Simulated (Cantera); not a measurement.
Cantera run:

```python
import numpy as np
import cantera as ct

gas_names = """
    C CN CO CO2 C2 CCN CNC C2N2 C2O C3 C3O2 C4 C4N2 C5 N NCO NO NO2 NO3 N2 N2O O O2 O3 Si SiC SiC2 SiN
    SiO SiO2 Si2 Si2C Si2N Si3
""".split()
cond_names = """
    C(gr) Si(cr) Si(L) SiC(b) SiO2(Lqz) SiO2(hqz) SiO2(L) Si2N2O(s) Si3N4(a)
""".split()


# ... load() reads the species with a 1 bar reference pressure and builds the phases ...
atoms = {
    'SiC': {'Si': 1, 'C': 1},
    'O2': {'O': 2},
    'N2': {'N': 2},
}
top_T = {'C(gr)': 4500, 'SiC(b)': 3050, 'Si2N2O(s)': 2100, 'Si3N4(a)': 2400}  # K; cautious upper limits of use, not melting points


# ... equilibrate(T, P, feed) seeds the gas with the atoms and calls Mixture.equilibrate('TP', solver="vcs", rtol=1e-11, max_steps=5000) ...
results = []
feed = {'SiC': 1, 'O2': 0.36, 'N2': 550}  # mol
for P in [0.1, 1, 10, 100, 1000, 10000, 100000, 1000000]:
    for T in [1473, 1548, 1623, 1698, 1773, 1848, 1923, 1998, 2073, 2148, 2223]:
        mix = equilibrate(T, P, feed)
        results.append((T, P, feed, dict(zip(mix.species_names, mix.species_moles))))

for T, P, feed, n in results:
    print(f"{T:7g} {P:10.4g}  " + (" + ".join(c for c in cond_names if n.get(c, 0) > 1e-12) or "gas only"))
```

Result:

```
   1473        0.1  SiC(b)
   1548        0.1  SiC(b)
   1623        0.1  C(gr) + SiC(b)
   1698        0.1  C(gr)
   1773        0.1  C(gr)
   1848        0.1  C(gr)
   1923        0.1  C(gr)
   1998        0.1  gas only
   2073        0.1  gas only
   2148        0.1  gas only
   2223        0.1  gas only
   1473          1  SiC(b)
   1548          1  SiC(b)
   1623          1  SiC(b)
   1698          1  SiC(b)
   1773          1  C(gr)
   1848          1  C(gr)
   1923          1  C(gr)
   1998          1  C(gr)
   2073          1  gas only
   2148          1  gas only
   2223          1  gas only
   1473         10  SiC(b)
   1548         10  SiC(b)
   1623         10  SiC(b)
   1698         10  SiC(b)
   1773         10  SiC(b)
   1848         10  C(gr)
   1923         10  C(gr)
   1998         10  C(gr)
   2073         10  C(gr)
   2148         10  gas only
   2223         10  gas only
   1473        100  SiC(b) + Si2N2O(s)
   1548        100  SiC(b)
   1623        100  SiC(b)
   1698        100  SiC(b)
   1773        100  SiC(b)
   1848        100  SiC(b)
   1923        100  SiC(b)
   1998        100  C(gr)
   2073        100  C(gr)
   2148        100  C(gr)
   2223        100  gas only
   1473       1000  SiC(b) + Si2N2O(s)
   1548       1000  SiC(b) + Si2N2O(s)
   1623       1000  SiC(b) + Si3N4(a)
   1698       1000  SiC(b)
   1773       1000  SiC(b)
   1848       1000  SiC(b)
   1923       1000  SiC(b)
   1998       1000  SiC(b)
   2073       1000  SiC(b)
   2148       1000  C(gr)
   2223       1000  C(gr)
   1473      1e+04  C(gr) + Si2N2O(s)
   1548      1e+04  SiC(b) + Si2N2O(s)
   1623      1e+04  SiC(b) + Si2N2O(s) + Si3N4(a)
   1698      1e+04  SiC(b) + Si3N4(a)
   1773      1e+04  SiC(b) + Si3N4(a)
   1848      1e+04  SiC(b) + Si3N4(a)
   1923      1e+04  SiC(b)
   1998      1e+04  SiC(b)
   2073      1e+04  SiC(b)
   2148      1e+04  SiC(b)
   2223      1e+04  SiC(b)
   1473      1e+05  C(gr) + Si2N2O(s)
   1548      1e+05  C(gr) + Si2N2O(s)
   1623      1e+05  C(gr) + Si2N2O(s) + Si3N4(a)
   1698      1e+05  C(gr) + Si3N4(a)
   1773      1e+05  SiC(b) + Si3N4(a)
   1848      1e+05  SiC(b) + Si3N4(a)
   1923      1e+05  SiC(b) + Si3N4(a)
   1998      1e+05  SiC(b) + Si3N4(a)
   2073      1e+05  SiC(b) + Si3N4(a)
   2148      1e+05  SiC(b)
   2223      1e+05  SiC(b)
   1473      1e+06  C(gr) + Si2N2O(s)
   1548      1e+06  C(gr) + Si2N2O(s)
   1623      1e+06  C(gr) + Si2N2O(s)
   1698      1e+06  C(gr) + Si2N2O(s) + Si3N4(a)
   1773      1e+06  C(gr) + Si2N2O(s) + Si3N4(a)
   1848      1e+06  C(gr) + Si3N4(a)
   1923      1e+06  C(gr) + Si3N4(a)
   1998      1e+06  SiC(b) + Si3N4(a)
   2073      1e+06  SiC(b) + Si3N4(a)
   2148      1e+06  SiC(b) + Si3N4(a)
   2223      1e+06  SiC(b) + Si3N4(a)
```

Equilibrium computed with Cantera from the NASA thermochemical tables; the gas is ideal and each condensed phase is pure. N2 is the only nitrogen source here; it is nearly inert below about 1500 K, so the nitride shown seldom forms there in practice. Mutual solubility and eutectic melting of coexisting phases are not modelled.
